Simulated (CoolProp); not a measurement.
The fluid at 298.15 K and 0.155 MPa flows at 4.3 m/s in a round tube of 6 mm bore and 0.25 µm roughness, fully developed (64/Re and Nu = 3.66 if laminar; Colebrook and Gnielinski if turbulent). The same conditions are run with several fluids, on thermodynamics alone (safety and materials aside).

Computed with CoolProp (reference Helmholtz-energy equation of state of each fluid (propylene: Lemmon 2013; R134a: Tillner-Roth 1994; CH2F2 (R32): Tillner-Roth 1997; CHF3 (R23): Penoncello 2003)).

### Question
Rank propylene, R134a, CH2F2 (R32), CHF3 (R23) by Reynolds number, highest first.

### Answer
R134a (14400), propylene (8110), CHF3 (R23) (7660), CH2F2 (R32) (6400)

| fluid | Darcy friction factor | pressure drop (Pa/m) | heat-transfer coefficient (W/(m² K)) | mass flow (kg/h) |
|---|---|---|---|---|
| propylene | 0.0327 | 136 | 74.0 | 1.18 |
| R134a | 0.0282 | 286 | 91.6 | 2.88 |
| CH2F2 (R32) | 0.0349 | 178 | 49.7 | 1.45 |
| CHF3 (R23) | 0.0332 | 227 | 57.3 | 1.94 |

Transport values come from each fluid's own correlations; those of propylene, R134a, CH2F2 (R32) are estimates that may be off by 10 % or more.
